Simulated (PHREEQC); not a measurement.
Part of a PHREEQC output (ion-association model, wateq4f.dat) (species under 1e-09 mol/kgw left out):

```
Initial solution 1.

-----------------------------Solution composition------------------------------

	Elements           Molality       Moles

	B                 4.800e-02   4.800e-02
	Cl                5.300e-02   5.300e-02
	Cu(2)             2.400e-02   2.400e-02
	F                 1.920e-01   1.920e-01

----------------------------Description of solution----------------------------

                                       pH  =   1.379      Charge balance
                                       pe  =   4.000
                        Activity of water  =   0.997
                 Ionic strength (mol/kgw)  =   1.210e-01
                       Mass of water (kg)  =   1.000e+00
                 Total alkalinity (eq/kg)  =  -1.970e-01
                       Temperature (°C)  =  20.00
                  Electrical balance (eq)  =   1.002e-10
 Percent error, 100*(Cat-|An|)/(Cat+|An|)  =   0.00
                               Iterations  =  10
                                  Total H  = 1.110824e+02
                                  Total O  = 5.551468e+01

----------------------------Distribution of species----------------------------

                                               Log       Log       Log    mole V
   Species          Molality    Activity  Molality  Activity     Gamma  cm³/mol

   H+              5.105e-02   4.180e-02    -1.292    -1.379    -0.087      0.00
   H2O             5.551e+01   9.968e-01     1.744    -0.001     0.000     18.05
B             4.800e-02
   BF4-            4.415e-02   3.221e-02    -1.355    -1.492    -0.137     (0)
   H3BO3           2.225e-03   2.288e-03    -2.653    -2.641     0.012     (0)
   BF3OH-          1.462e-03   1.067e-03    -2.835    -2.972    -0.137     (0)
   BF2(OH)2-       1.650e-04   1.204e-04    -3.782    -3.919    -0.137     (0)
   BF(OH)3-        2.078e-07   1.516e-07    -6.682    -6.819    -0.137     (0)
Cl            5.300e-02
   Cl-             5.202e-02   3.910e-02    -1.284    -1.408    -0.124     (0)
   CuCl+           9.521e-04   7.209e-04    -3.021    -3.142    -0.121     (0)
   CuCl2           1.393e-05   1.433e-05    -4.856    -4.844     0.012     (0)
   CuCl3-          2.400e-09   1.817e-09    -8.620    -8.741    -0.121     (0)
Cu(2)         2.400e-02
   Cu+2            2.300e-02   8.786e-03    -1.638    -2.056    -0.418     (0)
   CuCl+           9.521e-04   7.209e-04    -3.021    -3.142    -0.121     (0)
   CuF+            3.469e-05   2.679e-05    -4.460    -4.572    -0.112     (0)
   CuCl2           1.393e-05   1.433e-05    -4.856    -4.844     0.012     (0)
   CuOH+           2.767e-09   2.095e-09    -8.558    -8.679    -0.121     (0)
   CuCl3-          2.400e-09   1.817e-09    -8.620    -8.741    -0.121     (0)
F             1.920e-01
   BF4-            4.415e-02   3.221e-02    -1.355    -1.492    -0.137     (0)
   HF              9.792e-03   1.007e-02    -2.009    -1.997     0.012     (0)
   BF3OH-          1.462e-03   1.067e-03    -2.835    -2.972    -0.137     (0)
   H2F2            3.070e-04   3.157e-04    -3.513    -3.501     0.012     (0)
   F-              2.345e-04   1.756e-04    -3.630    -3.756    -0.126     (0)
   BF2(OH)2-       1.650e-04   1.204e-04    -3.782    -3.919    -0.137     (0)
   CuF+            3.469e-05   2.679e-05    -4.460    -4.572    -0.112     (0)
   HF2-            8.689e-06   6.505e-06    -5.061    -5.187    -0.126     (0)
   BF(OH)3-        2.078e-07   1.516e-07    -6.682    -6.819    -0.137     (0)

------------------------------Saturation indices-------------------------------

  Phase               SI** log IAP   log K(293 K,   1 atm)

  Atacamite        -8.96     -1.39    7.57  Cu2(OH)3Cl
  Cu(OH)2          -8.13      0.70    8.83  Cu(OH)2
  CuF2             -9.11     -9.57   -0.45  CuF2
  CuF2:2H2O        -5.07     -9.57   -4.50  CuF2:2H2O
  H2(g)           -10.76    -13.89   -3.13  H2
  H2O(g)           -1.64     -0.00    1.64  H2O
  Melanothallite   -8.76     -4.87    3.88  CuCl2
  O2(g)           -63.40    -66.25   -2.85  O2
  Tenorite         -7.11      0.70    7.81  CuO

**For a gas, SI = log10(fugacity). Fugacity = pressure * phi / 1 atm.
  For ideal gases, phi = 1.
```

Problem. What share of the B does its main species hold, and what mean charge does dissolved B carry?

Solution. BF4- holds 92 % of the B; over all its species the charge per B is -0.95.

No solid was allowed to form. Real BF4- forms and hydrolyses slowly; the run takes it at equilibrium. Rows of some solids may be left out of the saturation table. The pe isn't typed and stays at its default of 4, so the indices of metals, sulfur and redox gases mean little.
